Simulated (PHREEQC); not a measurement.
PHREEQC input (Pitzer model, pitzer.dat):

```
SOLUTION 1
  temp 25
  units mol/kgw
  pH 7 charge
  Cl 7.42
  K 4.1
  Ba 0.06
  Mg 1.6
END
```

Output (species under 1e-08 mol/kgw left out):

```
Initial solution 1.

-----------------------------Solution composition------------------------------

	Elements           Molality       Moles

	Ba                6.000e-02   6.000e-02
	Cl                7.420e+00   7.420e+00
	K                 4.100e+00   4.100e+00
	Mg                1.600e+00   1.600e+00

----------------------------Description of solution----------------------------

                                       pH  =   4.926      Charge balance
                                       pe  =   4.000
    Specific Conductance (µS/cm,  25°C)  = 223772
                        Density (g/cm³)  =   1.24231
                               Volume (L)  =   1.18368
                        Activity of water  =   0.727
                 Ionic strength (mol/kgw)  =   9.080e+00
                       Mass of water (kg)  =   1.000e+00
                 Total alkalinity (eq/kg)  =   2.395e-15
                       Temperature (°C)  =  25.00
                  Electrical balance (eq)  =   6.490e-14
 Percent error, 100*(Cat-|An|)/(Cat+|An|)  =   0.00
                               Iterations  =  14
                         Gamma iterations  =   5
                      Osmotic coefficient  =   1.34350
                         Density of water  =   0.99704
                                  Total H  = 1.110124e+02
                                  Total O  = 5.550622e+01

----------------------------Distribution of species----------------------------

                                                    MacInnes  MacInnes
                                MacInnes       Log       Log       Log    mole V
   Species          Molality    Activity  Molality  Activity     Gamma  cm³/mol

   H+              1.547e-06   1.186e-05    -5.811    -4.926     0.885      0.00
   H2O             5.551e+01   7.269e-01     1.744    -0.139     0.000     18.07
Ba            6.000e-02
   Ba+2            6.000e-02   1.220e-02    -1.222    -1.914    -0.692     -3.48
Cl            7.420e+00
   Cl-             7.420e+00   5.143e+00     0.870     0.711    -0.159     20.49
K             4.100e+00
   K+              4.100e+00   3.389e+00     0.613     0.530    -0.083     13.46
Mg            1.600e+00
   Mg+2            1.600e+00   8.960e+00     0.204     0.952     0.748    -16.45
   MgOH+           1.543e-06   8.526e-07    -5.812    -6.069    -0.258     (0)

------------------------------Saturation indices-------------------------------

  Phase               SI** log IAP   log K(298 K,   1 atm)

  Bischofite       -3.05      1.54    4.59  MgCl2:6H2O
  Brucite          -6.58    -17.46  -10.88  Mg(OH)2
  Carnallite       -1.64      2.78    4.42  KMgCl3:6H2O
  H2O(g)           -1.64     -0.14    1.50  H2O
  MgCl2_2H2O      -12.46      2.10   14.56  MgCl2:2H2O
  MgCl2_4H2O       -5.16      1.82    6.98  MgCl2:4H2O
  Sylvite           0.34      1.24    0.90  KCl

**For a gas, SI = log10(fugacity). Fugacity = pressure * phi / 1 atm.
  For ideal gases, phi = 1.
```

This is a speciation only: nothing precipitates in the calculation. The solution is supersaturated, for example in Sylvite, so a real one may precipitate; this is no full list. Rows of some solids may be left out of the saturation table. The pe isn't typed and stays at its default of 4, so the indices of metals, sulfur and redox gases mean little.
